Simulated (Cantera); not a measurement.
Cantera with NASA thermochemical tables; ideal gases at 1 bar, condensed phases pure. Values are per mole of reaction as written; species without (g) are pure solids or liquids, kept so even where they would boil at 1 bar.

Task: Between 650 and 1400 K, where is each reaction favourable under standard conditions?
- 2 N2(g) + 6 SiC → 3 SiC2(g) + Si3N4

Result: 
- 2 N2(g) + 6 SiC → 3 SiC2(g) + Si3N4: ΔG° is 1319 kJ at 650 K and 1076 kJ at 1400 K; it stays positive (K < 1). ΔH° is 1518 kJ and ΔS° 316 J/K at 1400 K.
